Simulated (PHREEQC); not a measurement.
A made-up water analysis in mg/L, 20 °C, pH 7.27, pe 12.2:

| constituent | mg/L |
|---|---|
| Na | 20 |
| K | 0.334 |
| Ca | 34.1 |
| Mg | 18.6 |
| Cl | 84.4 |
| S(6) as SO4 | 49.2 |
| Alkalinity as HCO3 | 38.9 |
| Br | 1.73 |
| Ba | 0.608 |
| Sr | 6.12 |

Valence states are taken as typed.

Equilibrium calculation in PHREEQC: ion-association model, phreeqc.dat.

Precipitation was switched off in this run.

Problem. What specific conductance, charge-balance error does the model give?

Solution. specific conductance 415 µS/cm; charge-balance error 2.4 %.

Problem. In which forms is S present?

Solution. SO4-2 86 %, MgSO4 6.8 %, CaSO4 6.3 %, SrSO4 0.6 % of the S.

Examples of supersaturated solids here: Barite. Others may be too.
